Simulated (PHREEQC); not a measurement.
A solution holds 0.0045 mol/kgw HCl, 6.1e-05 mol/kgw FeSO4 and 0.013 mol/kgw Fe2(SO4)3, at 25 °C. Closed to the air; pH follows from the charge balance.

Model: ion-association model, wateq4f.dat, run in PHREEQC.

**Question.** Give the saturation index SI = log(IAP/K) of Hematite (Fe2O3), Goethite (FeOOH), Fe(OH)3(a) (Fe(OH)3), Melanterite (FeSO4:7H2O), before anything precipitates. Which could form?

**Answer.** Hematite +11.80; Goethite +4.90; Fe(OH)3(a) -0.99; Melanterite -4.76. Supersaturated: Hematite, Goethite. (pH 2.48.)
